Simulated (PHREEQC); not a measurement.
PHREEQC input (ion-association model, wateq4f.dat):

```
SOLUTION_SPECIES
  PO4-3 + 3H+ = H3PO4  # constants of phreeqc.dat
    -log_k 21.721
    -delta_h -10.1 kJ
SOLUTION 1
  temp 25
  units mol/kgw
  pH 7 charge
  F 0.0757
  Na 0.0037
  P 0.0012
END
```

Output:

```
Initial solution 1.

-----------------------------Solution composition------------------------------

	Elements           Molality       Moles

	F                 7.570e-02   7.570e-02
	Na                3.700e-03   3.700e-03
	P                 1.200e-03   1.200e-03

----------------------------Description of solution----------------------------

                                       pH  =   2.280      Charge balance
                                       pe  =   4.000
                        Activity of water  =   0.999
                 Ionic strength (mol/kgw)  =   9.426e-03
                       Mass of water (kg)  =   1.000e+00
                 Total alkalinity (eq/kg)  =  -7.320e-02
                       Temperature (°C)  =  25.00
                  Electrical balance (eq)  =  -2.241e-13
 Percent error, 100*(Cat-|An|)/(Cat+|An|)  =  -0.00
                               Iterations  =   9
                                  Total H  = 1.110880e+02
                                  Total O  = 5.551102e+01

----------------------------Distribution of species----------------------------

                                               Log       Log       Log    mole V
   Species          Molality    Activity  Molality  Activity     Gamma  cm³/mol

   H+              5.738e-03   5.252e-03    -2.241    -2.280    -0.038      0.00
   OH-             2.109e-12   1.904e-12   -11.676   -11.720    -0.045     (0)
   H2O             5.551e+01   9.987e-01     1.744    -0.001     0.000     18.07
F             7.570e-02
   HF              5.161e-02   5.172e-02    -1.287    -1.286     0.001     (0)
   F-              7.276e-03   6.567e-03    -2.138    -2.183    -0.045     (0)
   H2F2            6.957e-03   6.972e-03    -2.158    -2.157     0.001     (0)
   HF2-            1.444e-03   1.303e-03    -2.840    -2.885    -0.045     (0)
   NaF             1.259e-05   1.261e-05    -4.900    -4.899     0.001     (0)
H(0)          3.897e-16
   H2              1.948e-16   1.953e-16   -15.710   -15.709     0.001     (0)
Na            3.700e-03
   Na+             3.687e-03   3.338e-03    -2.433    -2.476    -0.043     (0)
   NaF             1.259e-05   1.261e-05    -4.900    -4.899     0.001     (0)
   NaHPO4-         5.431e-11   4.928e-11   -10.265   -10.307    -0.042     (0)
O(0)          0.000e+00
   O2              0.000e+00   0.000e+00   -60.963   -60.962     0.001     (0)
P             1.200e-03
   H2PO4-          7.059e-04   6.404e-04    -3.151    -3.194    -0.042     (0)
   H3PO4           4.941e-04   4.952e-04    -3.306    -3.305     0.001     (0)
   HPO4-2          1.122e-08   7.571e-09    -7.950    -8.121    -0.171     (0)
   NaHPO4-         5.431e-11   4.928e-11   -10.265   -10.307    -0.042     (0)
   PO4-3           1.575e-18   6.499e-19   -17.803   -18.187    -0.384     (0)

------------------------------Saturation indices-------------------------------

  Phase               SI** log IAP   log K(298 K,   1 atm)

  H2(g)           -12.56    -15.71   -3.15  H2
  H2O(g)           -1.51     -0.00    1.51  H2O
  O2(g)           -58.07    -60.96   -2.89  O2

**For a gas, SI = log10(fugacity). Fugacity = pressure * phi / 1 atm.
  For ideal gases, phi = 1.
```

No solid was allowed to form. wateq4f.dat counts part of the HF as a dimer, H2F2, which phreeqc.dat doesn't know; its constant is uncertain. H3PO4, which wateq4f.dat lacks, is added to it with the constant of phreeqc.dat. Rows of some solids may be left out of the saturation table. The pe isn't typed and stays at its default of 4, so the indices of metals, sulfur and redox gases mean little.
